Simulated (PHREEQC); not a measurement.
Part of a PHREEQC output (ion-association model, wateq4f.dat) (species under 1e-09 mol/kgw left out):

```
Initial solution 1.

-----------------------------Solution composition------------------------------

	Elements           Molality       Moles

	Cl                2.654e-02   2.654e-02
	Na                5.800e-05   5.800e-05
	Ni                1.300e-02   1.300e-02
	Zn                2.700e-04   2.700e-04

----------------------------Description of solution----------------------------

                                       pH  =   6.194      Charge balance
                                       pe  =   4.000
                        Activity of water  =   0.999
                 Ionic strength (mol/kgw)  =   3.884e-02
                       Mass of water (kg)  =   1.000e+00
                 Total alkalinity (eq/kg)  =   5.800e-05
                       Temperature (°C)  =  85.00
                  Electrical balance (eq)  =   1.940e-17
 Percent error, 100*(Cat-|An|)/(Cat+|An|)  =   0.00
                               Iterations  =   6
                                  Total H  = 1.110125e+02
                                  Total O  = 5.550628e+01

----------------------------Distribution of species----------------------------

                                               Log       Log       Log    mole V
   Species          Molality    Activity  Molality  Activity     Gamma  cm³/mol

   H+              7.537e-07   6.398e-07    -6.123    -6.194    -0.071      0.00
   OH-             5.847e-07   4.727e-07    -6.233    -6.325    -0.092     (0)
   H2O             5.551e+01   9.993e-01     1.744    -0.000     0.000     18.60
Cl            2.654e-02
   Cl-             2.607e-02   2.111e-02    -1.584    -1.676    -0.092     (0)
   NiCl+           3.617e-04   2.951e-04    -3.442    -3.530    -0.088     (0)
   ZnCl+           5.979e-05   4.861e-05    -4.223    -4.313    -0.090     (0)
   NiCl2           2.241e-05   2.261e-05    -4.650    -4.646     0.004     (0)
   ZnCl2           1.302e-06   1.313e-06    -5.886    -5.882     0.004     (0)
   ZnOHCl          1.023e-07   1.032e-07    -6.990    -6.986     0.004     (0)
   ZnCl3-          5.162e-08   4.197e-08    -7.287    -7.377    -0.090     (0)
   ZnCl4-2         1.448e-09   6.596e-10    -8.839    -9.181    -0.342     (0)
Na            5.800e-05
   Na+             5.800e-05   4.747e-05    -4.237    -4.324    -0.087     (0)
Ni            1.300e-02
   Ni+2            1.257e-02   5.565e-03    -1.901    -2.254    -0.354     (0)
   NiCl+           3.617e-04   2.951e-04    -3.442    -3.530    -0.088     (0)
   NiOH+           4.928e-05   4.020e-05    -4.307    -4.396    -0.088     (0)
   NiCl2           2.241e-05   2.261e-05    -4.650    -4.646     0.004     (0)
   Ni(OH)2         1.346e-09   1.358e-09    -8.871    -8.867     0.004     (0)
Zn            2.700e-04
   Zn+2            2.000e-04   9.457e-05    -3.699    -4.024    -0.325     (0)
   ZnCl+           5.979e-05   4.861e-05    -4.223    -4.313    -0.090     (0)
   ZnOH+           8.776e-06   7.159e-06    -5.057    -5.145    -0.088     (0)
   ZnCl2           1.302e-06   1.313e-06    -5.886    -5.882     0.004     (0)
   ZnOHCl          1.023e-07   1.032e-07    -6.990    -6.986     0.004     (0)
   ZnCl3-          5.162e-08   4.197e-08    -7.287    -7.377    -0.090     (0)
   Zn(OH)2         2.878e-09   2.904e-09    -8.541    -8.537     0.004     (0)
   ZnCl4-2         1.448e-09   6.596e-10    -8.839    -9.181    -0.342     (0)

------------------------------Saturation indices-------------------------------

  Phase               SI** log IAP   log K(358 K,   1 atm)

  Bunsenite         0.62     10.13    9.51  NiO
  H2(g)           -20.39    -23.75   -3.37  H2
  H2O(g)           -0.22     -0.00    0.22  H2O
  Halite           -7.69     -6.00    1.69  NaCl
  Ni(OH)2          -4.41     10.13   14.54  Ni(OH)2
  O2(g)           -25.64    -28.75   -3.11  O2
  Zincite(c)       -0.09      8.36    8.46  ZnO
  Zn(OH)2-a        -4.09      8.36   12.45  Zn(OH)2
  Zn(OH)2-b        -3.39      8.36   11.75  Zn(OH)2
  Zn(OH)2-c        -3.84      8.36   12.20  Zn(OH)2
  Zn(OH)2-e        -3.14      8.36   11.50  Zn(OH)2
  Zn(OH)2-g        -3.35      8.36   11.71  Zn(OH)2
  Zn2(OH)3Cl       -6.34      8.86   15.20  Zn2(OH)3Cl
  Zn5(OH)8Cl2     -12.42     26.08   38.50  Zn5(OH)8Cl2
  ZnCl2           -12.26     -7.38    4.88  ZnCl2
  ZnMetal         -33.26    -12.02   21.24  Zn
  ZnO(a)           -2.95      8.36   11.31  ZnO

**For a gas, SI = log10(fugacity). Fugacity = pressure * phi / 1 atm.
  For ideal gases, phi = 1.
```

Q: What share of the Cl does its main species hold, and what mean charge does dissolved Cl carry?

A: Cl- holds 98 % of the Cl; over all its species the charge per Cl is -0.97.

This is a speciation only: nothing precipitates in the calculation. At this temperature some constants are extrapolated from 25 °C, and those without enthalpy data are left unchanged. Rows of some solids may be left out of the saturation table. The pe isn't typed and stays at its default of 4, so the indices of metals, sulfur and redox gases mean little. Solids whose constants lack an enthalpy keep their 25 °C log K in the table.
